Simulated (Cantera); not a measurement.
## Premixed flame

A freely propagating, adiabatic, planar premixed flame of 5.18 % CH₄, 1.19 % H₂, 16.4 % O₂, 62.2 % N₂, 15.0 % H₂O, unburnt at 573 K and 0.490 bar; mixture-averaged transport, grid criteria slope 0.08 and curve 0.16, no radiation.

Detailed kinetics in Cantera: GRI-Mech 3.0 (53 species, 325 reactions). Burning velocities carry a grid error of a few per cent, more on coarse grids.

| z (mm) | T (K) | u (m/s) | x CH₄ | x H₂ | x O₂ | x H₂O₂ | x O | x CH₂O |
|---|---|---|---|---|---|---|---|---|
| -3.62 | 574 | 0.525 | 0.0518 | 0.0117 | 0.164 | 5.94e-8 | <1e-8 | 3.35e-7 |
| -2.41 | 578 | 0.529 | 0.0516 | 0.0114 | 0.164 | 5.02e-7 | <1e-8 | 3.75e-6 |
| -1.81 | 589 | 0.539 | 0.0509 | 0.0111 | 0.163 | 1.81e-6 | <1e-8 | 1.66e-5 |
| -1.21 | 643 | 0.590 | 0.0480 | 0.0106 | 0.159 | 7.62e-6 | 1.74e-8 | 0.000103 |
| -0.603 | 901 | 0.829 | 0.0342 | 0.00985 | 0.138 | 2.07e-5 | 3.85e-6 | 0.000531 |
| -0.302 | 1167 | 1.08 | 0.0193 | 0.00933 | 0.113 | 1.48e-5 | 5.30e-5 | 0.000621 |
| 0 | 1435 | 1.33 | 0.00462 | 0.00781 | 0.0827 | 1.75e-6 | 0.000528 | 0.000331 |
| 0.302 | 1555 | 1.43 | 0.000301 | 0.00527 | 0.0663 | 8.32e-7 | 0.00161 | 3.63e-5 |
| 0.603 | 1605 | 1.48 | 1.11e-5 | 0.00409 | 0.0611 | 7.06e-7 | 0.00184 | 1.55e-6 |
| 1.21 | 1663 | 1.52 | 2.20e-8 | 0.00309 | 0.0577 | 4.86e-7 | 0.00146 | <1e-8 |
| 2.41 | 1715 | 1.57 | <1e-8 | 0.00176 | 0.0558 | 2.86e-7 | 0.000801 | <1e-8 |
| 4.83 | 1746 | 1.59 | <1e-8 | 0.000703 | 0.0550 | 1.48e-7 | 0.000314 | <1e-8 |
| 9.65 | 1760 | 1.60 | <1e-8 | 0.000236 | 0.0548 | 7.18e-8 | 0.000106 | <1e-8 |
x: mole fraction of selected species; z is measured from the peak of heat release.

The laminar burning velocity is 52.5 cm/s and the thermal thickness is 1.21 mm. The peak x(H₂O₂) comes out as 2.09e-5. The peak x(O) comes out as 0.00185 and the peak x(CH₂O) is 0.000635. The grid points is 137.
